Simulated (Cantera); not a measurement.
## Gas-phase reforming

A perfectly stirred reactor is fed with 27.8 % CH₄, 72.2 % CO₂, at 0.400 bar; it is held at 2050 K, and followed from long to short residence time.

Detailed kinetics in Cantera: GRI-Mech 3.0 (53 species, 325 reactions).

| τ (s) | x CH₄ | x CO₂ | x H₂O | x CH₂CO | x H₂O₂ | x HO₂ | x CO |
|---|---|---|---|---|---|---|---|
| 4.6 | 7.28e-5 | 0.110 | 0.176 | 8.18e-8 | 1.16e-10 | 1.47e-10 | 0.533 |
| 1.3 | 0.000299 | 0.110 | 0.176 | 3.60e-7 | 9.91e-11 | 1.29e-10 | 0.533 |
| 0.39 | 0.000979 | 0.111 | 0.176 | 1.60e-6 | 9.38e-11 | 1.23e-10 | 0.531 |
| 0.11 | 0.00283 | 0.118 | 0.179 | 8.15e-6 | 9.53e-11 | 1.26e-10 | 0.524 |
| 0.032 | 0.00659 | 0.140 | 0.187 | 3.42e-5 | 1.07e-10 | 1.46e-10 | 0.496 |
| 0.0094 | 0.0137 | 0.198 | 0.200 | 9.81e-5 | 1.27e-10 | 1.97e-10 | 0.423 |
| 0.0027 | 0.0308 | 0.310 | 0.185 | 0.000157 | 1.10e-10 | 2.40e-10 | 0.298 |
x: mole fraction; the columns are a selection and need not sum to one.
